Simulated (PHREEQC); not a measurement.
PHREEQC input (ion-association model, phreeqc.dat):

```
SOLUTION 1
  temp 75
  units mol/kgw
  pH 7 charge
  Cl 0.146
  Zn 0.073
  Na 0.0002
  S(6) 0.0063
  Mn(2) 0.0063
END
```

Output (species under 1e-08 mol/kgw left out):

```
Initial solution 1.

-----------------------------Solution composition------------------------------

	Elements           Molality       Moles

	Cl                1.460e-01   1.460e-01
	Mn(2)             6.300e-03   6.300e-03
	Na                2.000e-04   2.000e-04
	S(6)              6.300e-03   6.300e-03
	Zn                7.300e-02   7.300e-02

----------------------------Description of solution----------------------------

                                       pH  =   5.612      Charge balance
                                       pe  =   4.000
    Specific Conductance (µS/cm,  75°C)  = 24376
                        Density (g/cm³)  =   0.98414
                               Volume (L)  =   1.02720
                        Activity of water  =   0.997
                 Ionic strength (mol/kgw)  =   1.731e-01
                       Mass of water (kg)  =   1.000e+00
                 Total alkalinity (eq/kg)  =   2.000e-04
                       Temperature (°C)  =  75.00
                  Electrical balance (eq)  =  -3.284e-15
 Percent error, 100*(Cat-|An|)/(Cat+|An|)  =  -0.00
                               Iterations  =   8
                                  Total H  = 1.110126e+02
                                  Total O  = 5.553162e+01

----------------------------Distribution of species----------------------------

                                               Log       Log       Log    mole V
   Species          Molality    Activity  Molality  Activity     Gamma  cm³/mol

   H+              3.101e-06   2.442e-06    -5.508    -5.612    -0.104      0.00
   OH-             1.204e-07   8.376e-08    -6.919    -7.077    -0.158     -3.66
   H2O             5.551e+01   9.966e-01     1.744    -0.001     0.000     18.48
Cl            1.460e-01
   Cl-             1.160e-01   8.161e-02    -0.936    -1.088    -0.153     18.13
   ZnCl+           2.476e-02   1.751e-02    -1.606    -1.757    -0.150     13.91
   ZnCl2           1.708e-03   1.777e-03    -2.768    -2.750     0.017     45.04
   MnCl+           7.187e-04   5.230e-04    -3.143    -3.281    -0.138      1.32
   ZnCl3-          2.976e-04   2.105e-04    -3.526    -3.677    -0.150     18.05
   ZnCl4-2         4.309e-05   1.209e-05    -4.366    -4.918    -0.552    150.31
   MnCl2           1.790e-05   1.863e-05    -4.747    -4.730     0.017     50.15
   ZnOHCl          1.279e-05   1.331e-05    -4.893    -4.876     0.017     (0)
   MnCl3-          5.755e-07   4.188e-07    -6.240    -6.378    -0.138     41.73
Mn(2)         6.300e-03
   Mn+2            5.091e-03   1.573e-03    -2.293    -2.803    -0.510    -18.18
   MnCl+           7.187e-04   5.230e-04    -3.143    -3.281    -0.138      1.32
   MnSO4           4.710e-04   4.902e-04    -3.327    -3.310     0.017      9.66
   MnCl2           1.790e-05   1.863e-05    -4.747    -4.730     0.017     50.15
   MnOH+           7.438e-07   5.413e-07    -6.129    -6.267    -0.138     (0)
   MnCl3-          5.755e-07   4.188e-07    -6.240    -6.378    -0.138     41.73
Na            2.000e-04
   Na+             1.990e-04   1.458e-04    -3.701    -3.836    -0.135      0.47
   NaSO4-          1.009e-06   7.420e-07    -5.996    -6.130    -0.134     13.87
S(6)          6.300e-03
   ZnSO4           2.926e-03   3.044e-03    -2.534    -2.516     0.017     17.05
   SO4-2           2.805e-03   7.742e-04    -2.552    -3.111    -0.559     17.68
   MnSO4           4.710e-04   4.902e-04    -3.327    -3.310     0.017      9.66
   Zn(SO4)2-2      4.846e-05   1.378e-05    -4.315    -4.861    -0.546     13.03
   NaSO4-          1.009e-06   7.420e-07    -5.996    -6.130    -0.134     13.87
   HSO4-           8.950e-07   6.535e-07    -6.048    -6.185    -0.137     41.89
Zn            7.300e-02
   Zn+2            4.301e-02   1.206e-02    -1.366    -1.918    -0.552    -26.98
   ZnCl+           2.476e-02   1.751e-02    -1.606    -1.757    -0.150     13.91
   ZnSO4           2.926e-03   3.044e-03    -2.534    -2.516     0.017     17.05
   ZnCl2           1.708e-03   1.777e-03    -2.768    -2.750     0.017     45.04
   ZnCl3-          2.976e-04   2.105e-04    -3.526    -3.677    -0.150     18.05
   ZnOH+           1.903e-04   1.390e-04    -3.721    -3.857    -0.137     (0)
   Zn(SO4)2-2      4.846e-05   1.378e-05    -4.315    -4.861    -0.546     13.03
   ZnCl4-2         4.309e-05   1.209e-05    -4.366    -4.918    -0.552    150.31
   ZnOHCl          1.279e-05   1.331e-05    -4.893    -4.876     0.017     (0)
   Zn(OH)2         2.431e-08   2.530e-08    -7.614    -7.597     0.017     (0)

------------------------------Saturation indices-------------------------------

  Phase               SI** log IAP   log K(348 K,   1 atm)

  H2(g)           -19.43    -22.56   -3.13  H2
  H2O(g)           -0.42     -0.00    0.42  H2O
  Halite           -6.53     -4.92    1.60  NaCl
  Hausmannite      -5.95     44.48   50.44  Mn3O4
  Manganite        -7.31     18.03   25.34  MnOOH
  O2(g)           -30.35    -33.44   -3.10  O2
  Pyrochroite      -6.78      8.42   15.20  Mn(OH)2
  Pyrolusite       -6.88     27.64   34.53  MnO2:H2O
  Zn(OH)2(e)       -2.20      9.30   11.50  Zn(OH)2

**For a gas, SI = log10(fugacity). Fugacity = pressure * phi / 1 atm.
  For ideal gases, phi = 1.
```

Precipitation was switched off in this run. Constants without temperature data keep their 25 °C values here. Rows of some solids may be left out of the saturation table. The pe isn't typed and stays at its default of 4, so the indices of metals, sulfur and redox gases mean little. The printed conductance leaves out ions that have no diffusion coefficient in the database. Solids whose constants lack an enthalpy keep their 25 °C log K in the table.
